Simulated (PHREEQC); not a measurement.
PHREEQC input (Pitzer model, pitzer.dat):

```
SOLUTION 1
  temp 25
  units mol/kgw
  pH 7 charge
  Cl 4.16
  Li 0.76
  S(6) 0.31
  Na 4.02
END
```

Output (species under 1e-12 mol/kgw left out):

```
Initial solution 1.

-----------------------------Solution composition------------------------------

	Elements           Molality       Moles

	Cl                4.160e+00   4.160e+00
	Li                7.600e-01   7.600e-01
	Na                4.020e+00   4.020e+00
	S(6)              3.100e-01   3.100e-01

----------------------------Description of solution----------------------------

                                       pH  =   6.831      Charge balance
                                       pe  =   4.000
    Specific Conductance (µS/cm,  25°C)  = 203124
                        Density (g/cm³)  =   1.16103
                               Volume (L)  =   1.09812
                        Activity of water  =   0.821
                 Ionic strength (mol/kgw)  =   5.090e+00
                       Mass of water (kg)  =   1.000e+00
                 Total alkalinity (eq/kg)  =   5.579e-15
                       Temperature (°C)  =  25.00
                  Electrical balance (eq)  =  -2.118e-10
 Percent error, 100*(Cat-|An|)/(Cat+|An|)  =  -0.00
                               Iterations  =  14
                         Gamma iterations  =   5
                      Osmotic coefficient  =   1.18244
                         Density of water  =   0.99704
                                  Total H  = 1.110124e+02
                                  Total O  = 5.674622e+01

----------------------------Distribution of species----------------------------

                                                    MacInnes  MacInnes
                                MacInnes       Log       Log       Log    mole V
   Species          Molality    Activity  Molality  Activity     Gamma  cm³/mol

   OH-             1.846e-07   5.627e-08    -6.734    -7.250    -0.516      3.54
   H+              4.151e-08   1.477e-07    -7.382    -6.831     0.551      0.00
   H2O             5.551e+01   8.212e-01     1.744    -0.086     0.000     18.07
Cl            4.160e+00
   Cl-             4.160e+00   2.472e+00     0.619     0.393    -0.226     19.95
Li            7.600e-01
   Li+             7.600e-01   1.998e+00    -0.119     0.301     0.420      0.12
Na            4.020e+00
   Na+             4.020e+00   4.947e+00     0.604     0.694     0.090      1.04
S(6)          3.100e-01
   SO4-2           3.100e-01   3.177e-03    -0.509    -2.498    -1.989     25.40
   HSO4-           1.431e-07   4.471e-08    -6.844    -7.350    -0.505     41.94

------------------------------Saturation indices-------------------------------

  Phase               SI** log IAP   log K(298 K,   1 atm)

  H2O(g)           -1.59     -0.09    1.50  H2O
  Halite           -0.49      1.09    1.58  NaCl
  Mirabilite       -0.73     -1.97   -1.24  Na2SO4:10H2O
  Thenardite       -0.81     -1.11   -0.30  Na2SO4

**For a gas, SI = log10(fugacity). Fugacity = pressure * phi / 1 atm.
  For ideal gases, phi = 1.
```

No solid was allowed to form. Rows of some solids may be left out of the saturation table. The pe isn't typed and stays at its default of 4, so the indices of metals, sulfur and redox gases mean little.
